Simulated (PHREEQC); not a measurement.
## Brine: an equilibrium model

Dissolve 2.5 mol MgCl2, 0.015 mol K2SO4 and 0.00057 mol H4SiO4 per kg of water at 20 °C. Closed to the air; pH follows from the charge balance.

All values are PHREEQC results (Pitzer model, pitzer.dat), not measurements.

### Question
Give the saturation index SI = log(IAP/K) of Hexahydrite (MgSO4:6H2O), SiO2(a) (SiO2), Kieserite (MgSO4:H2O), Arcanite (K2SO4), Epsomite (MgSO4:7H2O), Bischofite (MgCl2:6H2O), before anything precipitates. Which could form?

### Answer
Hexahydrite -1.95; SiO2(a) +0.19; Kieserite -2.80; Arcanite -5.22; Epsomite -1.73; Bischofite -2.87. Supersaturated: SiO2(a). (pH 4.89.)

In brines, pH and single-ion activities rest on the MacInnes convention.
